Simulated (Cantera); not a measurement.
**Stirred combustor or abatement burner**

A perfectly stirred reactor is fed with C2H6 : O2 : N2 = 1 : 2.69 : 7.27 (molar parts), at 1000000 Pa; it is adiabatic with a 773 K inlet, and is followed from long to short residence time, starting on the burning branch (τ in s: 0.055, 0.03, 0.016, 0.0086, 0.0047, 0.0025, 0.0013, 0.00073, 0.00039, 0.00021, 0.00011, 6.1e-05, 3.3e-05).

Computed with Cantera and GRI-Mech 3.0 (53 species, 325 reactions).

```csv
τ (s),T (K),x C2H6,x O2,x H2O2,x CO2,x HCO,x C2H,x HCN
0.055,2720,1.78e-8,0.000615,1.69e-7,0.0678,3.97e-7,2.19e-9,2.58e-7
0.030,2720,3.26e-8,0.000622,1.70e-7,0.0678,4.03e-7,4.01e-9,4.19e-7
0.016,2720,6.10e-8,0.000635,1.72e-7,0.0678,4.15e-7,7.49e-9,7.21e-7
0.0086,2719,1.13e-7,0.000658,1.76e-7,0.0677,4.36e-7,1.39e-8,1.26e-6
0.0047,2717,2.07e-7,0.000699,1.82e-7,0.0677,4.74e-7,2.51e-8,2.15e-6
0.0025,2715,3.87e-7,0.000774,1.93e-7,0.0676,5.45e-7,4.62e-8,3.71e-6
0.0013,2710,7.37e-7,0.000909,2.12e-7,0.0675,6.82e-7,8.58e-8,6.26e-6
0.00073,2703,1.30e-6,0.00110,2.38e-7,0.0672,8.95e-7,1.46e-7,9.52e-6
0.00039,2693,2.39e-6,0.00143,2.79e-7,0.0668,1.30e-6,2.53e-7,1.43e-5
0.00021,2678,4.35e-6,0.00193,3.35e-7,0.0662,1.99e-6,4.26e-7,2.03e-5
0.00011,2657,8.11e-6,0.00269,4.11e-7,0.0653,3.27e-6,7.16e-7,2.81e-5
6.1e-5,2633,1.44e-5,0.00369,4.98e-7,0.0641,5.30e-6,1.13e-6,3.69e-5
3.3e-5,2603,2.63e-5,0.00518,6.13e-7,0.0624,8.98e-6,1.81e-6,4.86e-5
```
x: mole fraction; the columns are a selection and need not sum to one.
